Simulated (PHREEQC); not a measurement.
2.7 g of hydrous ferric oxide (600 m²/g; 0.2 weak and 0.005 strong sites per Fe, Dzombak-Morel constants, diffuse double layer) in 1 kg of water with 0.05 mol/kgw of an inert sodium salt and 12 mmol/kgw ZnCl2, at 25 °C; the pH is set by adding NaOH or the inert anion's acid. Oxygen alone is held at its pressure in air (log pO2 = -0.68). The system is closed to CO2. Precipitation was switched off in this run.

Base run: PHREEQC, ion-association model, wateq4f.dat. Each further column changes one thing. The table gives surface charge σ (C/m²).

| pH | base | background salt from 0.05 to 0.005 mol/kgw | oxide from 2.7 to 14 g/kgw | 0.023 mol/kgw NaAsO2 added |
|---|---|---|---|---|
| 4 | 0.316 | 0.287 | 0.320 | 0.036 |
| 5 | 0.210 | 0.175 | 0.213 | 0.016 |
| 6 | 0.146 | 0.117 | 0.127 | 0.012 |
| 7 | 0.162 | 0.124 | 0.083 | 0.021 |
| 8 | 0.162 | 0.121 | 0.036 | 0.047 |
| 9 | 0.109 | 0.073 | 0.003 | 0.061 |
| 10 | 0.036 | 0.023 | -0.027 | 0.036 |
| 11 | -0.006 | -0.004 | -0.065 | -0.006 |
| 12 | -0.086 | -0.064 | -0.124 | -0.093 |

In at least one series the solution becomes supersaturated in solids that the run did not let form, among them Zincite(c), Zn5(OH)8Cl2.
